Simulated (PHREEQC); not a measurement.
Predominance of Fe at 25 °C: total Fe 5e-05 mol/kgw, C(4) 0.0021, in an inert sodium salt; pH is set by adding NaOH or an inert acid, and the ionic strength runs from 0.016 to 0.33 mol/kgw over the map. No CO2 enters from the air. The second axis is log10 of total P in mol/kgw; Fe is present as Fe(3), under 0.21 atm of O2. Only these solids could form: Hematite, Strengite.  Each point names the form that holds most of the Fe.

Equilibrium calculation in PHREEQC: ion-association model, wateq4f.dat.

```
log total P | pH from 1 to 9 in steps of 0.5
  -1.2 | 22444111111111111
  -1.7 | 22441111111111111
  -2.2 | 22411111111111111
  -2.7 | 22111111111111111
  -3.2 | 21111111111111111
  -3.7 | 21111111111111111
  -4.2 | 31111111111111111
  -4.7 | 31111111111111111
  -5.2 | 31111111111111111
  -5.7 | 31111111111111111
  -6.2 | 31111111111111111
  -6.7 | 31111111111111111
  -7.2 | 31111111111111111
```

Key: 1 = Hematite (solid), 2 = FeH2PO4+2, 3 = Fe+3, 4 = Strengite (solid).

Phases and species missing from the database can't appear, and slow reactions may keep a real system off this map. H3PO4, which wateq4f.dat lacks, is added to it with the constant of phreeqc.dat.
